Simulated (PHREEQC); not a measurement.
# Metal-bearing waste water: an equilibrium model

A solution holds 190 mmol/kgw FeSO4, 31 mmol/kgw CaCl2 and 37 mmol/kgw H2SO4, at 20 °C. Closed to the air; pH follows from the charge balance.

Computed with PHREEQC (ion-association model, wateq4f.dat).

Give the saturation index SI = log(IAP/K) of Melanterite (FeSO4:7H2O), Gypsum (CaSO4:2H2O), before anything precipitates. Which could form?

Melanterite -1.06; Gypsum +0.47. Supersaturated: Gypsum. (pH 1.79.)
